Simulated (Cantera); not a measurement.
Source: NASA polynomial tables (part measured, part estimated), evaluated in Cantera. Values are per mole of reaction as written; species without (g) are pure solids or liquids, kept so even where they would boil at 1 bar.

Question: Between 398 and 648 K, where is each reaction favourable under standard conditions?
- 6 Pb(g) + 5 CH4(g) + 4 CHF3(g) ⇌ 3 C3H8(g) + 6 PbF2

Answer: 
- 6 Pb(g) + 5 CH4(g) + 4 CHF3(g) ⇌ 3 C3H8(g) + 6 PbF2: ΔG° is -1793 kJ at 398 K and -1433 kJ at 648 K; it stays negative (K > 1). ΔH° is -2319 kJ and ΔS° -1367 J/K at 648 K.
